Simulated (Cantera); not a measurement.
What does this Cantera script print?

```python
import numpy as np
import cantera as ct

gas_names = """
    C CF CF2 CF3 CF4 CH CHF3 CH2 CH2F2 CH3 CH3F CH4 C2 C2F2 C2F4 C2H C2HF C2H2,acetylene C2H2,vinylidene
    C2H3,vinyl C2H4 C2H5 C2H6 C3 C3H3,propargyl C3H4,allene C3H4,propyne C3H4,cyclo- C3H5,allyl
    C3H6,propylene C3H6,cyclo- C3H7,n-propyl C3H7,i-propyl C3H8 C4 C4H2 C4H4,1,3-cyclo- C4H6,butadiene
    C4H6,2-butyne C4H6,cyclo- C4H8,1-butene C4H8,cis2-buten C4H8,tr2-butene C4H8,isobutene C4H8,cyclo-
    C4H9,n-butyl C4H9,i-butyl C4H9,s-butyl C4H9,t-butyl C4H10,isobutane C4H10,n-butane C5 C5H6,1,3cyclo-
    C5H8,cyclo- C5H10,1-pentene C5H10,cyclo- C5H11,pentyl C5H11,t-pentyl C5H12,n-pentane C5H12,i-pentane
    CH3C(CH3)2CH3 C6H2 C6H5,phenyl C6H6 C6H10,cyclo- C6H12,1-hexene C6H12,cyclo- C6H13,n-hexyl
    C7H7,benzyl C7H8 C7H14,1-heptene C7H15,n-heptyl C7H16,n-heptane C8H8,styrene C8H10,ethylbenz
    C8H16,1-octene C8H17,n-octyl C8H18,isooctane C8H18,n-octane C9H19,n-nonyl C10H8,naphthale
    C10H21,n-decyl C12H9,o-bipheny C12H10,bipheny F F2 H HF H2 H2F2 H3F3 H4F4 H5F5 H6F6 H7F7
""".split()
cond_names = """
    C(gr) C6H6(L) C7H8(L) C8H18(L),n-octa
""".split()


def load(file, names, dense=False):
    # The tables refer to 1 bar. Condensed volumes are neglected.
    table = {s.name: s for s in ct.Species.list_from_file(file)}
    out = []
    for n in names:
        d = dict(table[n].input_data)
        d["thermo"] = dict(d["thermo"], **{"reference-pressure": 1e5})
        if dense:
            d["equation-of-state"] = {"model": "constant-volume", "density": "1e6 g/cm^3"}
        out.append(ct.Species.from_dict(d))
    return out


gas = ct.Solution(thermo="ideal-gas", species=load("nasa_gas.yaml", gas_names))
cond = {s.name: ct.Solution(thermo="fixed-stoichiometry", species=[s], name=s.name)
        for s in load("nasa_condensed.yaml", cond_names, dense=True)}
atoms = {
    'CH2F2': {'C': 1, 'H': 2, 'F': 2},
    'CH4': {'C': 1, 'H': 4},
    'H2': {'H': 2},
}
top_T = {'C(gr)': 4500}  # K; cautious upper limits of use, not melting points


def equilibrate(T, P, feed):
    n = {}
    for name, mol in feed.items():
        for a, k in atoms[name].items():
            n[a] = n.get(a, 0.0) + k * mol
    gas.TPX = T, P, n
    mass = sum(n.values()) * gas.mean_molecular_weight
    gas.equilibrate("TP")
    valid = [c for c in cond.values() if c.min_temp <= T <= top_T.get(c.name, c.max_temp)]
    mix = ct.Mixture([(gas, mass / gas.mean_molecular_weight)] + [(c, 0.0) for c in valid])
    mix.T, mix.P = T, P
    mix.equilibrate("TP", solver="vcs", rtol=1e-11, max_steps=5000)
    return mix


results = []
feed = {'CH2F2': 1, 'CH4': 1, 'H2': 6.1}  # mol
P = 13332.2  # Pa
for T in [2425, 2475, 2525, 2575, 2625, 2675, 2725, 2775, 2825, 2875, 2925, 2975]:
    mix = equilibrate(T, P, feed)
    results.append((T, P, feed, dict(zip(mix.species_names, mix.species_moles))))

top = {s: max(r[3][s] / sum(r[3][g] for g in gas_names) for r in results) for s in gas_names}
cols = sorted((s for s in top if top[s] > 1e-06), key=lambda s: -top[s])[:7]
seen = [c for c in cond_names if any(r[3].get(c, 0) > 1e-12 for r in results)]
print("log10 of partial pressures in bar; condensed amounts in mol")
print(f"{'T/K':>10s}" + "".join(f"{s[:9]:>10s}" for s in cols + seen))
for T, P, feed, n in results:
    ng = sum(n[g] for g in gas_names)
    print(f"{T:10.4g}" + "".join(f"{np.log10(max(n[s] / ng * P / 1e5, 1e-99)):10.3f}" for s in cols)
          + "".join(f"{n.get(c, 0):10.4g}" for c in seen))
```

Output:

```
log10 of partial pressures in bar; condensed amounts in mol
       T/K        H2         H        HF C2H2,acet       C2H        C3      C4H2     C(gr)
      2425    -0.996    -2.245    -1.588    -3.103    -5.568    -6.827    -5.596     1.876
      2475    -1.002    -2.149    -1.590    -3.014    -5.328    -6.474    -5.411     1.847
      2525    -1.010    -2.057    -1.593    -2.930    -5.099    -6.136    -5.234     1.812
      2575    -1.019    -1.970    -1.596    -2.851    -4.879    -5.812    -5.067     1.772
      2625    -1.029    -1.887    -1.600    -2.777    -4.669    -5.500    -4.908     1.725
      2675    -1.042    -1.808    -1.605    -2.708    -4.468    -5.201    -4.757     1.671
      2725    -1.056    -1.733    -1.610    -2.645    -4.276    -4.913    -4.615      1.61
      2775    -1.073    -1.662    -1.616    -2.586    -4.093    -4.635    -4.480     1.539
      2825    -1.092    -1.595    -1.623    -2.533    -3.917    -4.368    -4.354     1.459
      2875    -1.114    -1.533    -1.631    -2.485    -3.750    -4.111    -4.236     1.365
      2925    -1.139    -1.474    -1.639    -2.442    -3.590    -3.862    -4.125     1.256
      2975    -1.168    -1.419    -1.649    -2.406    -3.438    -3.623    -4.023     1.125
```

Method: chemical equilibrium by Gibbs-energy minimisation in Cantera with the NASA 1993 tables (ideal gas, pure condensed phases).
